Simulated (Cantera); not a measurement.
Cantera run:

```python
import numpy as np
import cantera as ct

gas_names = """
    O N2O
""".split()
cond_names = """
    CrN(s) Cr2O3(s) Cr2O3(L)
""".split()


def load(file, names, dense=False):
    # The tables refer to 1 bar. Condensed volumes are neglected.
    table = {s.name: s for s in ct.Species.list_from_file(file)}
    out = []
    for n in names:
        d = dict(table[n].input_data)
        d["thermo"] = dict(d["thermo"], **{"reference-pressure": 1e5})
        if dense:
            d["equation-of-state"] = {"model": "constant-volume", "density": "1e6 g/cm^3"}
        out.append(ct.Species.from_dict(d))
    return out


species = {s.name: s for s in load("nasa_gas.yaml", gas_names) + load("nasa_condensed.yaml", cond_names)}
# Each term lists the table entries of one substance; the one whose range holds T is used.
reactions = {
    '4 O(g) + 2 CrN = N2O(g) + Cr2O3':
        [(-4, ['O']), (-2, ['CrN(s)']), (1, ['N2O']), (1, ['Cr2O3(s)', 'Cr2O3(L)'])],
}


def pick(names, T):
    return next(species[n] for n in names if species[n].thermo.min_temp <= T <= species[n].thermo.max_temp)


results = []
for label, terms in reactions.items():
    print(label)
    print("     T/K   dH/kJ  dS/(J/K)   dG/kJ   log10 K")
    for T in [698, 848, 998, 1148, 1298, 1448, 1598, 1748, 1898]:
        used = [(nu, pick(names, T)) for nu, names in terms]
        dH = sum(nu * s.thermo.h(T) for nu, s in used) / 1e6
        dS = sum(nu * s.thermo.s(T) for nu, s in used) / 1e3
        dG = dH - T * dS / 1e3
        logK = -dG * 1e6 / (ct.gas_constant * T * np.log(10))
        results.append((label, T, dH, dS, dG, logK, [s.name for _, s in used]))
        print(f"{T:8g} {dH:8.1f} {dS:8.1f} {dG:8.1f} {logK:8.2f}")
```

Output:

```
4 O(g) + 2 CrN = N2O(g) + Cr2O3
     T/K   dH/kJ  dS/(J/K)   dG/kJ   log10 K
     698  -1824.4   -438.7  -1518.2   113.61
     848  -1826.0   -440.8  -1452.2    89.45
     998  -1827.3   -442.2  -1386.0    72.54
    1148  -1828.4   -443.2  -1319.6    60.04
    1298  -1829.3   -444.0  -1253.0    50.42
    1448  -1830.0   -444.5  -1186.4    42.80
    1598  -1830.7   -445.0  -1119.7    36.60
    1748  -1831.3   -445.3  -1052.9    31.46
    1898  -1831.9   -445.7   -986.1    27.14
```

Cantera with NASA thermochemical tables; ideal gases at 1 bar, condensed phases pure. Condensed species are held in their standard states even where they would react or evaporate.
